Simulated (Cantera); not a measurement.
Input (Python, Cantera) and output of one run.

```python
import numpy as np
import cantera as ct

gas_names = """
    Electron C C+ C- CF CF+ CF2 CF2+ CF3 CF3+ CF4 CH CH+ CHF3 CH2 CH2F2 CH3 CH3F CH4 C2 C2+ C2- C2F2
    C2F4 C2H C2HF C2H2,acetylene C2H2,vinylidene C2H3,vinyl C2H4 C2H5 C2H6 C3 C3H3,propargyl C3H4,allene
    C3H4,propyne C3H4,cyclo- C3H5,allyl C3H6,propylene C3H6,cyclo- C3H7,n-propyl C3H7,i-propyl C3H8 C4
    C4H2 C4H4,1,3-cyclo- C4H6,butadiene C4H6,2-butyne C4H6,cyclo- C4H8,1-butene C4H8,cis2-buten
    C4H8,tr2-butene C4H8,isobutene C4H8,cyclo- C4H9,n-butyl C4H9,i-butyl C4H9,s-butyl C4H9,t-butyl
    C4H10,isobutane C4H10,n-butane C5 C5H6,1,3cyclo- C5H8,cyclo- C5H10,1-pentene C5H10,cyclo-
    C5H11,pentyl C5H11,t-pentyl C5H12,n-pentane C5H12,i-pentane CH3C(CH3)2CH3 C6H2 C6H5,phenyl C6H6
    C6H10,cyclo- C6H12,1-hexene C6H12,cyclo- C6H13,n-hexyl C7H7,benzyl C7H8 C7H14,1-heptene
    C7H15,n-heptyl C7H16,n-heptane C8H8,styrene C8H10,ethylbenz C8H16,1-octene C8H17,n-octyl
    C8H18,isooctane C8H18,n-octane C9H19,n-nonyl C10H8,naphthale C10H21,n-decyl C12H9,o-bipheny
    C12H10,bipheny F F+ F- F2 H H+ H- HF H2 H2+ H2- H2F2 H3F3 H4F4 H5F5 H6F6 H7F7
""".split()
cond_names = """
    C(gr) C6H6(L) C7H8(L) C8H18(L),n-octa
""".split()


def load(file, names, dense=False):
    # The tables refer to 1 bar. Condensed volumes are neglected.
    table = {s.name: s for s in ct.Species.list_from_file(file)}
    out = []
    for n in names:
        d = dict(table[n].input_data)
        d["thermo"] = dict(d["thermo"], **{"reference-pressure": 1e5})
        if dense:
            d["equation-of-state"] = {"model": "constant-volume", "density": "1e6 g/cm^3"}
        out.append(ct.Species.from_dict(d))
    return out


gas = ct.Solution(thermo="ideal-gas", species=load("nasa_gas.yaml", gas_names))
cond = {s.name: ct.Solution(thermo="fixed-stoichiometry", species=[s], name=s.name)
        for s in load("nasa_condensed.yaml", cond_names, dense=True)}
atoms = {
    'CH3F': {'C': 1, 'H': 3, 'F': 1},
    'H2': {'H': 2},
}
top_T = {'C(gr)': 4500}  # K; cautious upper limits of use, not melting points


def equilibrate(T, P, feed):
    n = {}
    for name, mol in feed.items():
        for a, k in atoms[name].items():
            n[a] = n.get(a, 0.0) + k * mol
    gas.TPX = T, P, n
    mass = sum(n.values()) * gas.mean_molecular_weight
    gas.equilibrate("TP")
    valid = [c for c in cond.values() if c.min_temp <= T <= top_T.get(c.name, c.max_temp)]
    mix = ct.Mixture([(gas, mass / gas.mean_molecular_weight)] + [(c, 0.0) for c in valid])
    mix.T, mix.P = T, P
    mix.equilibrate("TP", solver="vcs", rtol=1e-11, max_steps=5000)
    return mix


results = []
feed = {'CH3F': 1, 'H2': 0.19}  # mol
P = 610  # Pa
for T in [2000, 2500, 3000, 3500, 4000, 4500, 5000]:
    mix = equilibrate(T, P, feed)
    results.append((T, P, feed, dict(zip(mix.species_names, mix.species_moles))))
    x = sorted(zip(gas.X, gas.species_names), reverse=True)
    print(f"T = {T:g} K  P = {P:g} Pa  gas = {mix.phase_moles(0):.4g} mol")
    print("   x: " + "  ".join(f"{s} {v:.3e}" for v, s in x if v > 0.0001))
    print("   condensed (mol): " + ("  ".join(f"{mix.phase(i).name} {mix.phase_moles(i):.4g}"
          for i in range(1, mix.n_phases) if mix.phase_moles(i) > 1e-12) or "none"))
```

Output:

```
T = 2000 K  P = 610 Pa  gas = 2.207 mol
   x: H2 5.313e-01  HF 4.531e-01  H 1.518e-02  C2H2,acetylene 4.081e-04
   condensed (mol): C(gr) 0.9982
T = 2500 K  P = 610 Pa  gas = 2.434 mol
   x: HF 4.104e-01  H2 3.850e-01  H 1.997e-01  C2H2,acetylene 4.165e-03  F 4.449e-04  C2H 1.552e-04
   condensed (mol): C(gr) 0.978
T = 3000 K  P = 610 Pa  gas = 3.382 mol
   x: H 5.529e-01  HF 2.813e-01  H2 7.481e-02  C3 5.114e-02  F 1.287e-02  C 8.309e-03  C2H 5.912e-03  C2 5.196e-03  C2H2,acetylene 4.653e-03  CF 1.489e-03  C5 9.361e-04  C4 1.728e-04  C4H2 1.208e-04
   condensed (mol): C(gr) 0.321
T = 3500 K  P = 610 Pa  gas = 4.522 mol
   x: H 6.345e-01  F 1.180e-01  HF 9.715e-02  C 8.876e-02  C3 2.902e-02  C2 1.783e-02  H2 7.043e-03  CF 5.981e-03  C2H 1.425e-03  CH 1.292e-04
   condensed (mol): none
T = 4000 K  P = 610 Pa  gas = 5.274 mol
   x: H 6.279e-01  F 1.770e-01  C 1.757e-01  HF 1.102e-02  C2 5.029e-03  CF 1.604e-03  H2 9.466e-04  C3 7.052e-04
   condensed (mol): none
T = 4500 K  P = 610 Pa  gas = 5.365 mol
   x: H 6.280e-01  C 1.846e-01  F 1.846e-01  HF 1.543e-03  C2 7.151e-04  CF 2.687e-04  H2 2.012e-04
   condensed (mol): none
T = 5000 K  P = 610 Pa  gas = 5.379 mol
   x: H 6.280e-01  F 1.855e-01  C 1.853e-01  Electron 3.247e-04  C+ 3.166e-04  HF 3.098e-04  C2 1.396e-04
   condensed (mol): none
```

These are equilibrium values from Cantera (NASA tables, ideal gas, pure condensed phases), not measurements of a reactor.
